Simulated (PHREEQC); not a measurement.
Part of a PHREEQC output (ion-association model, wateq4f.dat) (species under 1e-09 mol/kgw left out):

```
Initial solution 1.

-----------------------------Solution composition------------------------------

	Elements           Molality       Moles

	Ca                3.900e-03   3.900e-03
	I                 1.900e-03   1.900e-03
	Mg                1.400e-01   1.400e-01
	Na                1.900e-03   1.900e-03
	S(6)              1.439e-01   1.439e-01

----------------------------Description of solution----------------------------

                                       pH  =   7.004      Charge balance
                                       pe  =   4.000
                        Activity of water  =   0.996
                 Ionic strength (mol/kgw)  =   3.031e-01
                       Mass of water (kg)  =   1.000e+00
                 Total alkalinity (eq/kg)  =  -1.108e-16
                       Temperature (°C)  =  10.00
                  Electrical balance (eq)  =  -7.750e-13
 Percent error, 100*(Cat-|An|)/(Cat+|An|)  =  -0.00
                               Iterations  =   8
                                  Total H  = 1.110124e+02
                                  Total O  = 5.608182e+01

----------------------------Distribution of species----------------------------

                                               Log       Log       Log    mole V
   Species          Molality    Activity  Molality  Activity     Gamma  cm³/mol

   H+              1.262e-07   9.916e-08    -6.899    -7.004    -0.105      0.00
   OH-             4.330e-08   2.939e-08    -7.364    -7.532    -0.168     (0)
   H2O             5.551e+01   9.962e-01     1.744    -0.002     0.000     18.02
Ca            3.900e-03
   Ca+2            2.030e-03   6.022e-04    -2.693    -3.220    -0.528     (0)
   CaSO4           1.870e-03   2.005e-03    -2.728    -2.698     0.030     (0)
   CaOH+           1.361e-09   1.004e-09    -8.866    -8.998    -0.132     (0)
   CaHSO4+         1.346e-09   9.943e-10    -8.871    -9.002    -0.132     (0)
I             1.900e-03
   I-              1.900e-03   1.404e-03    -2.721    -2.853    -0.132     (0)
Mg            1.400e-01
   Mg+2            7.334e-02   2.368e-02    -1.135    -1.626    -0.491     (0)
   MgSO4           6.666e-02   7.148e-02    -1.176    -1.146     0.030     (0)
   MgOH+           2.776e-07   2.075e-07    -6.557    -6.683    -0.126     (0)
Na            1.900e-03
   Na+             1.746e-03   1.274e-03    -2.758    -2.895    -0.137     (0)
   NaSO4-          1.540e-04   1.118e-04    -3.813    -3.952    -0.139     (0)
S(6)          1.439e-01
   SO4-2           7.522e-02   1.934e-02    -1.124    -1.714    -0.590     (0)
   MgSO4           6.666e-02   7.148e-02    -1.176    -1.146     0.030     (0)
   CaSO4           1.870e-03   2.005e-03    -2.728    -2.698     0.030     (0)
   NaSO4-          1.540e-04   1.118e-04    -3.813    -3.952    -0.139     (0)
   HSO4-           1.947e-07   1.373e-07    -6.711    -6.862    -0.152     (0)
   CaHSO4+         1.346e-09   9.943e-10    -8.871    -9.002    -0.132     (0)

------------------------------Saturation indices-------------------------------

  Phase               SI** log IAP   log K(283 K,   1 atm)

  Brucite          -5.51     12.38   17.89  Mg(OH)2
  Epsomite         -1.10     -3.35   -2.25  MgSO4:7H2O
  Gypsum           -0.35     -4.94   -4.59  CaSO4:2H2O
  H2(g)           -22.01    -25.09   -3.08  H2
  H2O(g)           -1.92     -0.00    1.92  H2O
  Mirabilite       -5.67     -7.52   -1.85  Na2SO4:10H2O
  O2(g)           -44.54    -47.30   -2.77  O2
  Portlandite     -13.22     10.78   24.00  Ca(OH)2
  Thenardite       -7.35     -7.50   -0.16  Na2SO4

**For a gas, SI = log10(fugacity). Fugacity = pressure * phi / 1 atm.
  For ideal gases, phi = 1.
```

**Question.** What share of the Na does its main species hold, and what mean charge does dissolved Na carry?

**Answer.** Na+ holds 92 % of the Na; over all its species the charge per Na is 0.84.

This is a speciation only: nothing precipitates in the calculation. Constants without temperature data keep their 25 °C values here. Rows of some solids may be left out of the saturation table. The pe isn't typed and stays at its default of 4, so the indices of metals, sulfur and redox gases mean little. Solids whose constants lack an enthalpy keep their 25 °C log K in the table.
